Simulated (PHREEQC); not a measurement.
Predominance of Ag at 25 °C: total Ag 0.002 mol/kgw, F 0.00026, S(6) 0.0078, in an inert sodium salt; pH is set by adding NaOH or an inert acid, and the ionic strength runs from 0.040 to 0.19 mol/kgw over the map. No CO2 enters from the air. The second axis is pe, inside the stability field of water, with full redox equilibrium. The run lets Ag2O, Ag2SO4, Acanthite, AgMetal precipitate or redissolve, and no other solid.  Each point names the form that holds most of the Ag.

All values are PHREEQC results (ion-association model, wateq4f.dat), not measurements.

**Question.** Which form predominates at each of these points? (1) pH 3, pe -1 (Eh -0.06 V); (2) pH 2, pe 14 (Eh 0.83 V); (3) pH 10, pe 5 (Eh 0.30 V); (4) pH 12, pe -1 (Eh -0.06 V); (5) pH 3, pe 15.5 (Eh 0.92 V); (6) pH 3, pe 0.5 (Eh 0.03 V).

**Answer.** (1) Acanthite (solid); (2) Ag+; (3) AgMetal (solid); (4) AgMetal (solid); (5) Ag+; (6) Acanthite (solid).

Phases and species missing from the database can't appear, and slow reactions may keep a real system off this map.
